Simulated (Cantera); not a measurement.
A closed system holds: 1 mol SiC, 0.051 mol CO₂, 1.2 mol N₂, equilibrated at 1.00 bar.

Equilibrium computed with Cantera from the NASA thermochemical tables; the gas is ideal and each condensed phase is pure. Candidate condensed phases: C, Si, SiC, SiO₂, Si₂N₂O, Si₃N₄; 34 gas species. Mutual solubility and eutectic melting of coexisting phases are not modelled. Kinetics and transport are ignored. All values below are at 1627 °C.

Base state: N₂ 0.932, CO 0.0666, SiO 0.00113 (mole fractions); condensed: SiC(s) + Si₂N₂O(s).

Q: What changes in the equilibrium state with this change: CO₂ from 0.051 to 0.027 mol?

A: 
| species | before | after |
|---|---|---|
| N₂ | 0.932 | 0.963 |
| CO | 0.0666 | 0.0361 |
| SiO | 0.00113 | 0.000905 |
| SiC(s), mol | 0.966 | 0.982 |
| Si₂N₂O(s), mol | 0.0160 | 0.00825 |

Q: What changes in the equilibrium state with this change: pressure from 1.00 bar to 0.0100 bar?

A: 
| species | before | after |
|---|---|---|
| N₂ | 0.932 | 0.921 |
| CO | 0.0666 | 0.0589 |
| SiO | 0.00113 | 0.0194 |
| Si | 7.16e-7 | 0.000315 |
| SiN | 2.31e-7 | 1.01e-5 |
| SiC(s), mol | 0.966 | 0.974 |
| Si₂N₂O(s), mol | 0.0160 | 0 |
The tables' values for SiN are old estimates; treat these amounts as uncertain.
